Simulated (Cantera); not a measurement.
Feed: 1 mol SiO2, a varied amount of HF, at 0.0160 bar.

Equilibrium computed with Cantera from the NASA thermochemical tables; the gas is ideal and each condensed phase is pure. Candidate condensed phases: H2O, Si, SiO2; 38 gas species. The tables' values for SiF2, SiF3 are old estimates. The tables hold silica as quartz up to 1696 K and as liquid above; real silica turns to tridymite and cristobalite and melts near 1996 K. Equilibrium is a limit: real reactors are often held back by kinetics, nucleation or transport.

Stable condensed phases, one row left out:

```
T in K \ n(HF) in mol
         2.4 4.7 6.9 9.2  11  14  16  18  20  23  25
   1300    A   A   A   A   A   A   B   B   B   B   B
   1250    A   A   A   A   A   B   B   B   B   B   B
   1200    A   A   A   A   A   B   B   B   B   B   B
   1150    A   A   A   A   A   B   B   B   B   B   B
   1100    A   A   A   A   B   B   B   B   B   B   B
   1000    A   A   A   B   B   B   B   B   B   B   B
    950    A   A   A   B   B   B   B   B   B   B   B
    900    A   A   A   B   B   B   B   B   B   B   B
    850    A   A   B   B   B   B   B   B   B   B   B
    800    A   A   B   B   B   B   B   B   B   B   B
```

A: SiO2; B: gas only.

Question: Give the row for 1050 K.

Answer: 2.4: SiO2; 4.7: SiO2; 6.9: SiO2; 9.2: SiO2; 11: gas only; 14: gas only; 16: gas only; 18: gas only; 20: gas only; 23: gas only; 25: gas only.
